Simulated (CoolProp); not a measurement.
A single-stage vapour-compression cycle with the fluid: evaporating at 259.15 K (dew point), condensing at 304.15 K (bubble point), superheat 8 K, subcooling 0 K, compressor efficiency 0.75, no pressure losses. The same conditions are run with several fluids, on thermodynamics alone (safety and materials aside).

Values from CoolProp's reference Helmholtz-energy equation of state of each fluid (R245fa: Akasaka 2015; R1132(E): Akasaka 2024; R152A: Outcalt 1996; R1234yf: Lemmon 2022; R115: Lemmon 2016; hydrogen chloride: Thol 2018).

Task: Rank R245fa, R1132(E), R152A, R1234yf, R115, hydrogen chloride by cooling COP, highest first.

Result: R245fa (3.62), R152A (3.58), R1234yf (3.34), R1132(E) (3.30), R115 (3.11), hydrogen chloride (2.89)

| fluid | pressure ratio | discharge temperature (K) | refrigerating effect (kJ/kg) | volumetric capacity (kJ/m³) |
|---|---|---|---|---|
| R245fa | 6.83 | 322.5 | 161 | 265 |
| R1132(E) | 3.75 | 342.8 | 195 | 3190 |
| R152A | 4.58 | 342.8 | 251 | 1220 |
| R1234yf | 4.22 | 317.5 | 119 | 1250 |
| R115 | 3.82 | 311.8 | 73.4 | 1530 |
| hydrogen chloride | 3.07 | 386.3 | 255 | 8910 |
